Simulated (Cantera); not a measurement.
## Dilute partial oxidation

An isothermal, constant-pressure homogeneous reactor starts with 0.610 % C₂H₆, 0.984 % O₂, 98.4 % N₂, equivalence ratio 2.2, at 1200 K and 16.0 bar.

Model: GRI-Mech 3.0 (53 species, 325 reactions), integrated in Cantera. The pressure lies above the range GRI-Mech 3.0 was tuned for (to about 10 atm).

```tsv
t (s)	x C₂H₆	x O₂	x NO	x H₂O	x C₂H₄	x H₂	x HO₂
1.00e-6	0.00610	0.00984	<1e-12	1.19e-11	5.35e-11	4.35e-11	3.65e-11
5.55e-6	0.00610	0.00984	<1e-12	5.57e-10	4.64e-9	1.94e-9	2.61e-9
3.08e-5	0.00610	0.00984	<1e-12	2.81e-8	2.56e-7	1.08e-7	1.40e-7
0.000171	0.00609	0.00984	<1e-12	1.79e-6	7.50e-6	3.76e-6	3.00e-6
0.000949	0.00574	0.00971	<1e-12	0.000187	0.000346	0.000155	2.25e-5
0.00527	7.67e-5	0.00110	4.68e-10	0.00897	0.00143	0.00418	3.01e-6
0.0292	2.31e-5	0.000118	2.46e-10	0.00963	0.000810	0.00451	1.26e-7
0.162	9.24e-6	1.27e-5	1.90e-10	0.00965	0.000632	0.00465	3.66e-9
0.901	5.47e-6	4.20e-7	1.23e-10	0.00961	0.000528	0.00477	5.07e-11
5.00	4.80e-6	1.02e-12	6.33e-12	0.00942	0.000473	0.00493	<1e-12
```
x: mole fraction; the columns are a selection and need not sum to one.

Equilibrium at this temperature and pressure: C₂H₆ <1e-12, O₂ <1e-12, NO <1e-12, H₂O 0.00484, C₂H₄ <1e-12, H₂ 0.0132, HO₂ <1e-12 (gas phase only).
